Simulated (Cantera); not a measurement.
What does this Cantera script print?

```python
import numpy as np
import cantera as ct

gas_names = """
    C CCL CCL2 CCL3 CCL4 CH CHCL CHCL3 CH2 CH2CL2 CH3 CH3CL CH4 C2 C2CL2 C2CL4 C2CL6 C2H C2HCL
    C2H2,acetylene C2H2,vinylidene C2H3,vinyl C2H4 C2H5 C2H6 C3 C3H3,propargyl C3H4,allene C3H4,propyne
    C3H4,cyclo- C3H5,allyl C3H6,propylene C3H6,cyclo- C3H7,n-propyl C3H7,i-propyl C3H8 C4 C4H2
    C4H4,1,3-cyclo- C4H6,butadiene C4H6,2-butyne C4H6,cyclo- C4H8,1-butene C4H8,cis2-buten
    C4H8,tr2-butene C4H8,isobutene C4H8,cyclo- C4H9,n-butyl C4H9,i-butyl C4H9,s-butyl C4H9,t-butyl
    C4H10,isobutane C4H10,n-butane C5 C5H6,1,3cyclo- C5H8,cyclo- C5H10,1-pentene C5H10,cyclo-
    C5H11,pentyl C5H11,t-pentyl C5H12,n-pentane C5H12,i-pentane CH3C(CH3)2CH3 C6H2 C6H5,phenyl C6H6
    C6H10,cyclo- C6H12,1-hexene C6H12,cyclo- C6H13,n-hexyl C7H7,benzyl C7H8 C7H14,1-heptene
    C7H15,n-heptyl C7H16,n-heptane C8H8,styrene C8H10,ethylbenz C8H16,1-octene C8H17,n-octyl
    C8H18,isooctane C8H18,n-octane C9H19,n-nonyl C10H8,naphthale C10H21,n-decyl C12H9,o-bipheny
    C12H10,bipheny CL CL2 H HCL H2 Si SiC SiC2 SiC4H12 SiCL SiCL2 SiCL3 SiCL4 SiH SiHCL3 SiH2 SiH2CL2
    SiH3 SiH3CL SiH4 Si2 Si2C Si3
""".split()
cond_names = """
    C(gr) C6H6(L) C7H8(L) C8H18(L),n-octa Si(cr) Si(L) SiC(b)
""".split()


def load(file, names, dense=False):
    # The tables refer to 1 bar. Condensed volumes are neglected.
    table = {s.name: s for s in ct.Species.list_from_file(file)}
    out = []
    for n in names:
        d = dict(table[n].input_data)
        d["thermo"] = dict(d["thermo"], **{"reference-pressure": 1e5})
        if dense:
            d["equation-of-state"] = {"model": "constant-volume", "density": "1e6 g/cm^3"}
        out.append(ct.Species.from_dict(d))
    return out


gas = ct.Solution(thermo="ideal-gas", species=load("nasa_gas.yaml", gas_names))
cond = {s.name: ct.Solution(thermo="fixed-stoichiometry", species=[s], name=s.name)
        for s in load("nasa_condensed.yaml", cond_names, dense=True)}
atoms = {
    'SiHCl3': {'Si': 1, 'H': 1, 'CL': 3},
    'CH4': {'C': 1, 'H': 4},
    'H2': {'H': 2},
}
top_T = {'C(gr)': 4500, 'SiC(b)': 3050}  # K; cautious upper limits of use, not melting points


def equilibrate(T, P, feed):
    n = {}
    for name, mol in feed.items():
        for a, k in atoms[name].items():
            n[a] = n.get(a, 0.0) + k * mol
    gas.TPX = T, P, n
    mass = sum(n.values()) * gas.mean_molecular_weight
    gas.equilibrate("TP")
    valid = [c for c in cond.values() if c.min_temp <= T <= top_T.get(c.name, c.max_temp)]
    mix = ct.Mixture([(gas, mass / gas.mean_molecular_weight)] + [(c, 0.0) for c in valid])
    mix.T, mix.P = T, P
    mix.equilibrate("TP", solver="vcs", rtol=1e-11, max_steps=5000)
    return mix


results = []
feed = {'SiHCl3': 1, 'CH4': 0.021, 'H2': 39}  # mol
P = 22000  # Pa
for T in [1550, 1600, 1650, 1700, 1750, 1800, 1850, 1900, 1950, 2000, 2050, 2100, 2150]:
    mix = equilibrate(T, P, feed)
    results.append((T, P, feed, dict(zip(mix.species_names, mix.species_moles))))

top = {s: max(r[3][s] / sum(r[3][g] for g in gas_names) for r in results) for s in gas_names}
cols = sorted((s for s in top if top[s] > 0.001), key=lambda s: -top[s])[:5]
seen = [c for c in cond_names if any(r[3].get(c, 0) > 1e-12 for r in results)]
print("log10 of partial pressures in bar; condensed amounts in mol")
print(f"{'T/K':>10s}" + "".join(f"{s[:9]:>10s}" for s in cols + seen))
for T, P, feed, n in results:
    ng = sum(n[g] for g in gas_names)
    print(f"{T:10.4g}" + "".join(f"{np.log10(max(n[s] / ng * P / 1e5, 1e-99)):10.3f}" for s in cols)
          + "".join(f"{n.get(c, 0):10.4g}" for c in seen))
```

Output:

```
log10 of partial pressures in bar; condensed amounts in mol
       T/K        H2       HCL     SiCL2         H        Si    Si(cr)     Si(L)    SiC(b)
      1550    -0.685    -1.942    -2.676    -4.845    -7.479    0.5582         0   0.02086
      1600    -0.686    -1.943    -2.662    -4.607    -7.011     0.553         0   0.02086
      1650    -0.686    -1.944    -2.651    -4.384    -6.572    0.5473         0   0.02087
      1700    -0.686    -1.943    -2.647    -4.174    -6.168         0    0.5463   0.02087
      1750    -0.686    -1.935    -2.664    -3.976    -5.824         0     0.564   0.02086
      1800    -0.686    -1.928    -2.680    -3.789    -5.498         0      0.58   0.02084
      1850    -0.687    -1.922    -2.697    -3.612    -5.191         0    0.5941   0.02081
      1900    -0.687    -1.917    -2.714    -3.444    -4.899         0    0.6061   0.02075
      1950    -0.688    -1.912    -2.731    -3.285    -4.623         0    0.6154   0.02063
      2000    -0.688    -1.908    -2.748    -3.133    -4.361         0    0.6211    0.0204
      2050    -0.689    -1.904    -2.765    -2.989    -4.112         0    0.6219   0.01994
      2100    -0.690    -1.901    -2.782    -2.852    -3.875         0    0.6157   0.01906
      2150    -0.692    -1.899    -2.799    -2.721    -3.649         0    0.5994   0.01737
```

These are equilibrium values from Cantera (NASA tables, ideal gas, pure condensed phases), not measurements of a reactor. Mutual solubility and eutectic melting of coexisting phases are not modelled. The tables' values for SiCl3, SiCl are old estimates; treat these amounts as uncertain. Gases not in the tables: Si2H6 and higher silanes.
